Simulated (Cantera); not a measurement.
A closed system holds: 1 mol Ti, 0.48 mol O2, a varied amount of N2, at 170 Pa.

Points: T (K) = 700, 800, 900, 1000, 1100, 1200, 1300, 1400, 1500, 1600, 1700, 1800, 1900; n(N2) (mol) = 1.2, 1.9, 3, 4.6, 7.3, 11, 18, 28, 44, 69, 110, 170.

Cantera's Mixture.equilibrate('TP', solver="vcs", rtol=1e-11, max_steps=5000) on the NASA tables stopped like this:

```
*******************************************************************************
CanteraError thrown by VCS_SOLVE::solve_tp_inner:
vcs_solve_TP: ERROR on step change wt[16:Ti4O7(s)]: -6.938893903907228e-18 < 0.0
*******************************************************************************
```

Task: What got this run through?

Result: One answer among several that fit: The failure is numerical, not chemical. The same input converged with solver="gibbs", rtol=1e-10, max_steps=50000, and the result passed a check of the equilibrium conditions:
```
    700        1.2  TiN(s) + TiO2(ru)
    700        1.9  TiN(s) + TiO2(ru)
    700          3  TiN(s) + TiO2(ru)
    700        4.6  TiN(s) + TiO2(ru)
    700        7.3  TiN(s) + TiO2(ru)
    700         11  TiN(s) + TiO2(ru)
    700         18  TiN(s) + TiO2(ru)
    700         28  TiN(s) + TiO2(ru)
    700         44  TiN(s) + TiO2(ru)
    700         69  TiN(s) + TiO2(ru)
    700        110  TiN(s) + TiO2(ru)
    700        170  TiN(s) + TiO2(ru)
    800        1.2  TiN(s) + TiO2(ru)
    800        1.9  TiN(s) + TiO2(ru)
    800          3  TiN(s) + TiO2(ru)
    800        4.6  TiN(s) + TiO2(ru)
    800        7.3  TiN(s) + TiO2(ru)
    800         11  TiN(s) + TiO2(ru)
    800         18  TiN(s) + TiO2(ru)
    800         28  TiN(s) + TiO2(ru)
    800         44  TiN(s) + TiO2(ru)
    800         69  TiN(s) + TiO2(ru)
    800        110  TiN(s) + TiO2(ru)
    800        170  TiN(s) + TiO2(ru)
    900        1.2  TiN(s) + TiO2(ru)
    900        1.9  TiN(s) + TiO2(ru)
    900          3  TiN(s) + TiO2(ru)
    900        4.6  TiN(s) + TiO2(ru)
    900        7.3  TiN(s) + TiO2(ru)
    900         11  TiN(s) + TiO2(ru)
    900         18  TiN(s) + TiO2(ru)
    900         28  TiN(s) + TiO2(ru)
    900         44  TiN(s) + TiO2(ru)
    900         69  TiN(s) + TiO2(ru)
    900        110  TiN(s) + TiO2(ru)
    900        170  TiN(s) + TiO2(ru)
   1000        1.2  TiN(s) + Ti4O7(s)
   1000        1.9  TiN(s) + Ti4O7(s)
   1000          3  TiN(s) + Ti4O7(s)
   1000        4.6  TiN(s) + Ti4O7(s)
   1000        7.3  TiN(s) + Ti4O7(s)
   1000         11  TiN(s) + Ti4O7(s)
   1000         18  TiN(s) + Ti4O7(s)
   1000         28  TiN(s) + Ti4O7(s)
   1000         44  TiN(s) + Ti4O7(s)
   1000         69  TiN(s) + Ti4O7(s)
   1000        110  TiN(s) + Ti4O7(s)
   1000        170  TiN(s) + Ti4O7(s)
   1100        1.2  TiN(s) + Ti4O7(s)
   1100        1.9  TiN(s) + Ti4O7(s)
   1100          3  TiN(s) + Ti4O7(s)
   1100        4.6  TiN(s) + Ti4O7(s)
   1100        7.3  TiN(s) + Ti4O7(s)
   1100         11  TiN(s) + Ti4O7(s)
   1100         18  TiN(s) + Ti4O7(s)
   1100         28  TiN(s) + Ti4O7(s)
   1100         44  TiN(s) + Ti4O7(s)
   1100         69  TiN(s) + Ti4O7(s)
   1100        110  TiN(s) + Ti4O7(s)
   1100        170  TiN(s) + Ti4O7(s)
   1200        1.2  TiN(s) + Ti3O5(b)
   1200        1.9  TiN(s) + Ti3O5(b)
   1200          3  TiN(s) + Ti3O5(b)
   1200        4.6  TiN(s) + Ti3O5(b)
   1200        7.3  TiN(s) + Ti3O5(b)
   1200         11  TiN(s) + Ti3O5(b)
   1200         18  TiN(s) + Ti3O5(b)
   1200         28  TiN(s) + Ti3O5(b)
   1200         44  TiN(s) + Ti3O5(b)
   1200         69  TiN(s) + Ti3O5(b)
   1200        110  TiN(s) + Ti3O5(b)
   1200        170  TiN(s) + Ti3O5(b)
   1300        1.2  TiN(s) + Ti3O5(b)
   1300        1.9  TiN(s) + Ti3O5(b)
   1300          3  TiN(s) + Ti3O5(b)
   1300        4.6  TiN(s) + Ti3O5(b)
   1300        7.3  TiN(s) + Ti3O5(b)
   1300         11  TiN(s) + Ti3O5(b)
   1300         18  TiN(s) + Ti3O5(b)
   1300         28  TiN(s) + Ti3O5(b)
   1300         44  TiN(s) + Ti3O5(b)
   1300         69  TiN(s) + Ti3O5(b)
   1300        110  TiN(s) + Ti3O5(b)
   1300        170  TiN(s) + Ti3O5(b)
   1400        1.2  TiN(s) + Ti3O5(b)
   1400        1.9  TiN(s) + Ti3O5(b)
   1400          3  TiN(s) + Ti3O5(b)
   1400        4.6  TiN(s) + Ti3O5(b)
   1400        7.3  TiN(s) + Ti3O5(b)
   1400         11  TiN(s) + Ti3O5(b)
   1400         18  TiN(s) + Ti3O5(b)
   1400         28  TiN(s) + Ti3O5(b)
   1400         44  TiN(s) + Ti3O5(b)
   1400         69  TiN(s) + Ti3O5(b)
   1400        110  TiN(s) + Ti3O5(b)
   1400        170  TiN(s) + Ti3O5(b)
   1500        1.2  TiN(s) + Ti2O3(b)
   1500        1.9  TiN(s) + Ti2O3(b)
   1500          3  TiN(s) + Ti2O3(b)
   1500        4.6  TiN(s) + Ti2O3(b)
   1500        7.3  TiN(s) + Ti2O3(b)
   1500         11  TiN(s) + Ti2O3(b)
   1500         18  TiN(s) + Ti2O3(b)
   1500         28  TiN(s) + Ti2O3(b)
   1500         44  TiN(s) + Ti2O3(b)
   1500         69  TiN(s) + Ti2O3(b)
   1500        110  TiN(s) + Ti2O3(b)
   1500        170  TiN(s) + Ti2O3(b)
   1600        1.2  TiN(s) + Ti2O3(b)
   1600        1.9  TiN(s) + Ti2O3(b)
   1600          3  TiN(s) + Ti2O3(b)
   1600        4.6  TiN(s) + Ti2O3(b)
   1600        7.3  TiN(s) + Ti2O3(b)
   1600         11  TiN(s) + Ti2O3(b)
   1600         18  TiN(s) + Ti2O3(b)
   1600         28  TiN(s) + Ti2O3(b)
   1600         44  TiN(s) + Ti2O3(b)
   1600         69  TiN(s) + Ti2O3(b)
   1600        110  TiN(s) + Ti2O3(b)
   1600        170  TiN(s) + Ti2O3(b)
   1700        1.2  TiN(s) + Ti2O3(b)
   1700        1.9  TiN(s) + Ti2O3(b)
   1700          3  TiN(s) + Ti2O3(b)
   1700        4.6  TiN(s) + Ti2O3(b)
   1700        7.3  TiN(s) + Ti2O3(b)
   1700         11  TiN(s) + Ti2O3(b)
   1700         18  TiN(s) + Ti2O3(b)
   1700         28  TiN(s) + Ti2O3(b)
   1700         44  TiN(s) + Ti2O3(b)
   1700         69  TiN(s) + Ti2O3(b)
   1700        110  TiN(s) + Ti2O3(b)
   1700        170  Ti
```

The gas is ideal and each condensed phase is pure. Mutual solubility and eutectic melting of coexisting phases are not modelled. TiN: taken at fixed stoichiometry. Condensed phases not in the tables: Magnéli phases beyond Ti4O7.
